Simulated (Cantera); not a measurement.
An adiabatic, constant-pressure homogeneous reactor starts with 20.8 % CH4, 0.316 % H2, 16.6 % O2, 62.3 % N2, equivalence ratio 2.5, at 1625 K and 0.410 bar.

Model: GRI-Mech 3.0 (53 species, 325 reactions), integrated in Cantera.

x: mole fraction; the columns are a selection and need not sum to one.

```
t (s)     T (K)     x CH4     x H2     x O2    x CH2O    x H2O2
--------  -----  --------  -------  -------  --------  --------
1.00e-6    1625     0.208  0.00316    0.166   1.16e-9       [?]
3.03e-6    1625     0.208  0.00316    0.166   1.39e-8       [?]
9.18e-6    1625     0.208  0.00316    0.166   1.51e-7       [?]
2.78e-5    1625     0.208  0.00317    0.166   1.65e-6       [?]
8.43e-5    1625     0.208  0.00319    0.166   2.05e-5       [?]
0.000256   1625     0.207  0.00336    0.165  0.000261       [?]
0.000775   1674     0.186   0.0122    0.153   0.00355       [?]
0.00235    2376  0.000628    0.234  1.35e-6   3.35e-6  2.77e-10
0.00711    2356   5.38e-8    0.242  1.83e-6   6.89e-9  3.42e-10
0.0216     2349  3.08e-11    0.241  2.42e-6   6.17e-9  4.35e-10
0.0653     2350  2.65e-11    0.241  2.45e-6   6.17e-9  4.39e-10
0.198      2350  2.59e-11    0.241  2.46e-6   6.17e-9  4.40e-10
0.600      2350  2.58e-11    0.241  2.46e-6   6.17e-9  4.40e-10
```

### Question
Complete the blanks.

### Answer

- 1.00e-6, x H2O2: 1.26e-9
- 3.03e-6, x H2O2: 9.88e-9
- 9.18e-6, x H2O2: 6.01e-8
- 2.78e-5, x H2O2: 2.33e-7
- 8.43e-5, x H2O2: 5.13e-7
- 0.000256, x H2O2: 7.03e-7
- 0.000775, x H2O2: 7.22e-6
